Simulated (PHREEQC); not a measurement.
Make-up at 25 °C: 0.0049 mol/kgw H2SeO4, 0.022 mol/kgw H3PO4 and 0.0052 mol/kgw NaCl. It is in equilibrium with CO2 at log p = -3.4 (atm). Otherwise closed; pH follows from the charge balance.

All values are PHREEQC results (ion-association model, wateq4f.dat), not measurements.

```json
{
 "pH": "1.84",
 "ionic_strength": "0.0249 mol/kgw",
 "total_alkalinity": "-31.8 meq/kg"
}
```

```json
[
 {"species": "H+", "molality": "0.0162", "activity": "0.0143", "log γ": "-0.055"},
 {"species": "H3PO4", "molality": "0.0142", "activity": "0.0143", "log γ": "0.002"},
 {"species": "H2PO4-", "molality": "0.00783", "activity": "0.00678", "log γ": "-0.063"},
 {"species": "Cl-", "molality": "0.00520", "activity": "0.00445", "log γ": "-0.068"},
 {"species": "Na+", "molality": "0.00520", "activity": "0.00448", "log γ": "-0.065"},
 {"species": "SeO4-2", "molality": "0.00346", "activity": "0.00189", "log γ": "-0.263"},
 {"species": "HSeO4-", "molality": "0.00144", "activity": "0.00123", "log γ": "-0.066"},
 {"species": "CO2", "molality": "1.35e-5", "activity": "1.36e-5", "log γ": "0.002"},
 {"species": "HPO4-2", "molality": "5.31e-8", "activity": "2.95e-8", "log γ": "-0.256"}
]
```

Precipitation was switched off in this run. H3PO4, which wateq4f.dat lacks, is added to it with the constant of phreeqc.dat.
